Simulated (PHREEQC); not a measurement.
PHREEQC input (ion-association model, wateq4f.dat):

```
SOLUTION 1
  temp 25
  units mmol/kgw
  pH 7 charge
  K 6.5
  S(6) 0.088
  Na 0.816
  Cl 0.64
END
```

Output:

```
Initial solution 1.

-----------------------------Solution composition------------------------------

	Elements           Molality       Moles

	Cl                6.400e-04   6.400e-04
	K                 6.500e-03   6.500e-03
	Na                8.160e-04   8.160e-04
	S(6)              8.800e-05   8.800e-05

----------------------------Description of solution----------------------------

                                       pH  =  11.773      Charge balance
                                       pe  =   4.000
                        Activity of water  =   1.000
                 Ionic strength (mol/kgw)  =   7.398e-03
                       Mass of water (kg)  =   1.000e+00
                 Total alkalinity (eq/kg)  =   6.500e-03
                       Temperature (°C)  =  25.00
                  Electrical balance (eq)  =  -6.924e-15
 Percent error, 100*(Cat-|An|)/(Cat+|An|)  =  -0.00
                               Iterations  =   7
                                  Total H  = 1.110189e+02
                                  Total O  = 5.551307e+01

----------------------------Distribution of species----------------------------

                                               Log       Log       Log    mole V
   Species          Molality    Activity  Molality  Activity     Gamma  cm³/mol

   OH-             6.500e-03   5.929e-03    -2.187    -2.227    -0.040     (0)
   H+              1.830e-12   1.688e-12   -11.738   -11.773    -0.035      0.00
   H2O             5.551e+01   9.998e-01     1.744    -0.000     0.000     18.07
Cl            6.400e-04
   Cl-             6.400e-04   5.839e-04    -3.194    -3.234    -0.040     (0)
H(0)          4.027e-35
   H2              2.014e-35   2.017e-35   -34.696   -34.695     0.001     (0)
K             6.500e-03
   K+              6.497e-03   5.928e-03    -2.187    -2.227    -0.040     (0)
   KSO4-           2.712e-06   2.485e-06    -5.567    -5.605    -0.038     (0)
Na            8.160e-04
   Na+             8.158e-04   7.459e-04    -3.088    -3.127    -0.039     (0)
   NaSO4-          2.434e-07   2.230e-07    -6.614    -6.652    -0.038     (0)
O(0)          2.045e-23
   O2              1.022e-23   1.024e-23   -22.990   -22.990     0.001     (0)
S(6)          8.800e-05
   SO4-2           8.504e-05   5.965e-05    -4.070    -4.224    -0.154     (0)
   KSO4-           2.712e-06   2.485e-06    -5.567    -5.605    -0.038     (0)
   NaSO4-          2.434e-07   2.230e-07    -6.614    -6.652    -0.038     (0)
   HSO4-           1.071e-14   9.789e-15   -13.970   -14.009    -0.039     (0)

------------------------------Saturation indices-------------------------------

  Phase               SI** log IAP   log K(298 K,   1 atm)

  H2(g)           -31.55    -34.70   -3.15  H2
  H2O(g)           -1.51     -0.00    1.51  H2O
  Halite           -7.94     -6.36    1.58  NaCl
  Mirabilite       -9.37    -10.48   -1.11  Na2SO4:10H2O
  O2(g)           -20.10    -22.99   -2.89  O2
  Thenardite      -10.30    -10.48   -0.18  Na2SO4

**For a gas, SI = log10(fugacity). Fugacity = pressure * phi / 1 atm.
  For ideal gases, phi = 1.
```

Precipitation was switched off in this run. Rows of some solids may be left out of the saturation table. The pe isn't typed and stays at its default of 4, so the indices of metals, sulfur and redox gases mean little.
